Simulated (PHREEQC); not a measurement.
0.11 mol of Quartz (SiO2) reacts with 1 kg of water at 10 °C by the database's rate law, with 2.6 m² per mol, salt factor 1. Oxygen is held at 0.21 atm. CO2 is held at log p = -0.5 (atm). Nothing may precipitate in this run.

Base run: PHREEQC, ion-association model, phreeqc.dat. Each further column changes one thing. The table gives dissolved Si (mol/kgw).

| time (s) | base | surface area ten times larger | temperature from 10 to 25 °C |
|---|---|---|---|
| 40000 | 3.40e-11 | 3.40e-10 | 2.32e-10 |
| 100000 | 8.49e-11 | 8.49e-10 | 5.81e-10 |
| 252000 | 2.14e-10 | 2.14e-9 | 1.46e-9 |
| 634000 | 5.39e-10 | 5.39e-9 | 3.68e-9 |
| 1590000 | 1.35e-9 | 1.35e-8 | 9.24e-9 |
| 2520000 | 2.14e-9 | 2.14e-8 | 1.46e-8 |
| 6340000 | 5.39e-9 | 5.38e-8 | 3.68e-8 |
| 1.59e7 | 1.35e-8 | 1.35e-7 | 9.24e-8 |
| 4.00e7 | 3.40e-8 | 3.39e-7 | 2.32e-7 |

At this temperature some constants are extrapolated from 25 °C, and those without enthalpy data are left unchanged.
